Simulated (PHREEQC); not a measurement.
## Buffer (model solution)

Solution (5 °C and 300 atm): 0.29 mol/kgw KH2PO4, 0.042 mol/kgw Na2CO3 and 0.00017 mol/kgw NaCl. Closed to the air; pH follows from the charge balance.

Model: ion-association model, phreeqc.dat, run in PHREEQC.

This is a speciation only: nothing precipitates in the calculation.

What pH, specific conductance, ionic strength does the model give?

pH 6.07; specific conductance 16600 µS/cm; ionic strength 0.425 mol/kgw.

In which forms is C present?

CO2 56 %, HCO3- 43 %, NaHCO3 1.4 % of the C.

Under pressure, the constants of complexes without a molar volume in the database are unreliable. At this temperature some constants are extrapolated from 25 °C, and those without enthalpy data are left unchanged.
